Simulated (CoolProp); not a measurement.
CHF3 (R23) at 254.13 K and 0.841 MPa is throttled through a valve to 0.53 MPa with no heat exchange. Each further row changes one setting.

Computed with CoolProp (reference Helmholtz-energy equation of state, Penoncello 2003).

```csv
case,temperature change (K),final density (kg/m³)
as stated,-7.1,19.7
outlet pressure 0.159 MPa,-16.4,5.79
outlet pressure 0.689 MPa,-3.4,25.8
```
